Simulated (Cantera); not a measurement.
Source: NASA polynomial tables (part measured, part estimated), evaluated in Cantera. Values are per mole of reaction as written; species without (g) are pure solids or liquids, kept so even where they would boil at 1 bar.

2 N₂(g) + ZrO₂ = 2 N₂O(g) + Zr

```json
[
 {"T (K)": "300", "ΔH° (kJ)": "1260.6", "ΔS° (J/K)": "45.2", "ΔG° (kJ)": "1247.1", "log10 K": "-217.13", "condensed phases": "ZrO₂(monoclinic), Zr(α)"},
 {"T (K)": "2473", "ΔH° (kJ)": "1286.6", "ΔS° (J/K)": "51.3", "ΔG° (kJ)": "1159.8", "log10 K": "-24.50", "condensed phases": "ZrO₂(tetragonal), Zr(l)"},
 {"T (K)": "2498", "ΔH° (kJ)": "(withheld)", "ΔS° (J/K)": "(withheld)", "ΔG° (kJ)": "(withheld)", "log10 K": "(withheld)", "condensed phases": "ZrO₂(tetragonal), Zr(l)"},
 {"T (K)": "2523", "ΔH° (kJ)": "1287.5", "ΔS° (J/K)": "51.7", "ΔG° (kJ)": "1157.2", "log10 K": "-23.96", "condensed phases": "ZrO₂(tetragonal), Zr(l)"},
 {"T (K)": "2548", "ΔH° (kJ)": "1288.0", "ΔS° (J/K)": "51.8", "ΔG° (kJ)": "1155.9", "log10 K": "-23.70", "condensed phases": "ZrO₂(tetragonal), Zr(l)"},
 {"T (K)": "2573", "ΔH° (kJ)": "(withheld)", "ΔS° (J/K)": "(withheld)", "ΔG° (kJ)": "(withheld)", "log10 K": "(withheld)", "condensed phases": "ZrO₂(tetragonal), Zr(l)"},
 {"T (K)": "2598", "ΔH° (kJ)": "1289.0", "ΔS° (J/K)": "52.2", "ΔG° (kJ)": "1153.3", "log10 K": "-23.19", "condensed phases": "ZrO₂(tetragonal), Zr(l)"},
 {"T (K)": "2623", "ΔH° (kJ)": "1289.4", "ΔS° (J/K)": "52.4", "ΔG° (kJ)": "1152.0", "log10 K": "-22.94", "condensed phases": "ZrO₂(s), Zr(l)"},
 {"T (K)": "2648", "ΔH° (kJ)": "1289.9", "ΔS° (J/K)": "52.6", "ΔG° (kJ)": "1150.7", "log10 K": "-22.70", "condensed phases": "ZrO₂(s), Zr(l)"},
 {"T (K)": "2673", "ΔH° (kJ)": "1290.4", "ΔS° (J/K)": "52.8", "ΔG° (kJ)": "1149.4", "log10 K": "-22.46", "condensed phases": "ZrO₂(s), Zr(l)"},
 {"T (K)": "2698", "ΔH° (kJ)": "1290.9", "ΔS° (J/K)": "52.9", "ΔG° (kJ)": "1148.0", "log10 K": "-22.23", "condensed phases": "ZrO₂(s), Zr(l)"}
]
```

Q: Complete the blanks.

A: 
- 2498, ΔH° (kJ): 1287.0
- 2498, ΔS° (J/K): 51.5
- 2498, ΔG° (kJ): 1158.5
- 2498, log10 K: -24.22
- 2573, ΔH° (kJ): 1288.5
- 2573, ΔS° (J/K): 52.0
- 2573, ΔG° (kJ): 1154.6
- 2573, log10 K: -23.44
